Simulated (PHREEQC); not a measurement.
PHREEQC input (ion-association model, wateq4f.dat):

```
SOLUTION 1
  temp 39
  units mol/kgw
  pH 7 charge
  S(6) 0.0683
  Cu(2) 0.0013
  Cl 0.00011
  K 0.00011
END
```

Output:

```
Initial solution 1.

-----------------------------Solution composition------------------------------

	Elements           Molality       Moles

	Cl                1.100e-04   1.100e-04
	Cu(2)             1.300e-03   1.300e-03
	K                 1.100e-04   1.100e-04
	S(6)              6.830e-02   6.830e-02

----------------------------Description of solution----------------------------

                                       pH  =   1.185      Charge balance
                                       pe  =   4.000
                        Activity of water  =   0.997
                 Ionic strength (mol/kgw)  =   9.514e-02
                       Mass of water (kg)  =   1.000e+00
                 Total alkalinity (eq/kg)  =  -1.340e-01
                       Temperature (°C)  =  39.00
                  Electrical balance (eq)  =  -4.785e-14
 Percent error, 100*(Cat-|An|)/(Cat+|An|)  =  -0.00
                               Iterations  =   9
                                  Total H  = 1.111464e+02
                                  Total O  = 5.577942e+01

----------------------------Distribution of species----------------------------

                                               Log       Log       Log    mole V
   Species          Molality    Activity  Molality  Activity     Gamma  cm³/mol

   H+              7.919e-02   6.525e-02    -1.101    -1.185    -0.084      0.00
   OH-             5.393e-13   4.101e-13   -12.268   -12.387    -0.119     (0)
   H2O             5.551e+01   9.975e-01     1.744    -0.001     0.000     18.15
Cl            1.100e-04
   Cl-             1.098e-04   8.377e-05    -3.959    -4.077    -0.117     (0)
   CuCl+           2.053e-07   1.577e-07    -6.688    -6.802    -0.115     (0)
   CuCl2           8.020e-12   8.198e-12   -11.096   -11.086     0.010     (0)
   CuCl3-          4.021e-18   3.088e-18   -17.396   -17.510    -0.115     (0)
   CuCl4-2         4.728e-24   1.767e-24   -23.325   -23.753    -0.427     (0)
Cu(2)         1.300e-03
   Cu+2            9.134e-04   3.633e-04    -3.039    -3.440    -0.400     (0)
   CuSO4           3.864e-04   3.950e-04    -3.413    -3.403     0.010     (0)
   CuCl+           2.053e-07   1.577e-07    -6.688    -6.802    -0.115     (0)
   CuOH+           7.231e-11   5.554e-11   -10.141   -10.255    -0.115     (0)
   CuCl2           8.020e-12   8.198e-12   -11.096   -11.086     0.010     (0)
   Cu2(OH)2+2      1.382e-14   5.092e-15   -13.860   -14.293    -0.434     (0)
   Cu(OH)2         1.736e-15   1.774e-15   -14.761   -14.751     0.010     (0)
   CuCl3-          4.021e-18   3.088e-18   -17.396   -17.510    -0.115     (0)
   CuCl4-2         4.728e-24   1.767e-24   -23.325   -23.753    -0.427     (0)
   Cu(OH)3-        2.097e-27   1.634e-27   -26.678   -26.787    -0.108     (0)
   Cu(OH)4-2       1.353e-38   4.984e-39   -37.869   -38.302    -0.434     (0)
H(0)          5.162e-14
   H2              2.581e-14   2.638e-14   -13.588   -13.579     0.010     (0)
K             1.100e-04
   K+              1.056e-04   8.057e-05    -3.976    -4.094    -0.117     (0)
   KSO4-           4.410e-06   3.470e-06    -5.356    -5.460    -0.104     (0)
O(0)          0.000e+00
   O2              0.000e+00   0.000e+00   -60.919   -60.909     0.010     (0)
S(6)          6.830e-02
   HSO4-           5.481e-02   4.249e-02    -1.261    -1.372    -0.111     (0)
   SO4-2           1.310e-02   4.855e-03    -1.883    -2.314    -0.431     (0)
   CuSO4           3.864e-04   3.950e-04    -3.413    -3.403     0.010     (0)
   KSO4-           4.410e-06   3.470e-06    -5.356    -5.460    -0.104     (0)

------------------------------Saturation indices-------------------------------

  Phase               SI** log IAP   log K(312 K,   1 atm)

  Antlerite       -16.19     -7.90    8.29  Cu3(OH)4SO4
  Atacamite       -14.13     -7.40    6.73  Cu2(OH)3Cl
  Brochantite     -24.31     -8.97   15.34  Cu4(OH)6SO4
  Chalcanthite     -3.17     -5.76   -2.59  CuSO4:5H2O
  Cu(OH)2          -9.21     -1.07    8.14  Cu(OH)2
  CuOCuSO4        -17.18     -6.82   10.36  CuO:CuSO4
  CuSO4            -8.17     -5.75    2.41  CuSO4
  H2(g)           -10.37    -13.58   -3.21  H2
  H2O(g)           -1.17     -0.00    1.16  H2O
  Langite         -24.46     -8.97   15.49  Cu4(OH)6SO4:H2O
  Melanothallite  -14.92    -11.59    3.32  CuCl2
  O2(g)           -57.93    -60.91   -2.98  O2
  Tenorite         -8.19     -1.07    7.12  CuO

**For a gas, SI = log10(fugacity). Fugacity = pressure * phi / 1 atm.
  For ideal gases, phi = 1.
```

This is a speciation only: nothing precipitates in the calculation. Species that the database lacks are ignored. Constants without temperature data keep their 25 °C values here. Rows of some solids may be left out of the saturation table. The pe isn't typed and stays at its default of 4, so the indices of metals, sulfur and redox gases mean little. Solids whose constants lack an enthalpy keep their 25 °C log K in the table.
